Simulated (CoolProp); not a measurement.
The fluid at 275.8 K and 5.05 MPa flows at 14 m/s in a round tube of 10 mm bore and 1.5 µm roughness, fully developed (64/Re and Nu = 3.66 if laminar; Colebrook and Gnielinski if turbulent). The same conditions are run with several fluids, on thermodynamics alone (safety and materials aside).

Model: reference Helmholtz-energy equation of state of each fluid (R134a: Tillner-Roth 1994; C2F6 (R116): Lemmon 2006; n-nonane: Lemmon 2006; R507A: Lemmon 2003; R1234yf: Lemmon 2022), in CoolProp. Blends and air are pseudo-pure fits.

Problem. Rank R134a, C2F6 (R116), n-nonane, R507A, R1234yf by Reynolds number, highest first.

Solution. C2F6 (R116) (1320000), R507A (848000), R1234yf (791000), R134a (664000), n-nonane (108000)

```json
[
 {"fluid": "R134a", "Darcy friction factor": "0.0146", "pressure drop (Pa/m)": "186000", "heat-transfer coefficient (W/(m² K))": "24500", "mass flow (kg/h)": "5160"},
 {"fluid": "C2F6 (R116)", "Darcy friction factor": "0.0139", "pressure drop (Pa/m)": "164000", "heat-transfer coefficient (W/(m² K))": "22100", "mass flow (kg/h)": "4770"},
 {"fluid": "n-nonane", "Darcy friction factor": "0.0185", "pressure drop (Pa/m)": "133000", "heat-transfer coefficient (W/(m² K))": "12200", "mass flow (kg/h)": "2910"},
 {"fluid": "R507A", "Darcy friction factor": "0.0143", "pressure drop (Pa/m)": "164000", "heat-transfer coefficient (W/(m² K))": "23600", "mass flow (kg/h)": "4640"},
 {"fluid": "R1234yf", "Darcy friction factor": "0.0144", "pressure drop (Pa/m)": "167000", "heat-transfer coefficient (W/(m² K))": "21900", "mass flow (kg/h)": "4710"}
]
```

Transport values come from each fluid's own correlations; those of R134a, C2F6 (R116), R1234yf are estimates that may be off by 10 % or more.
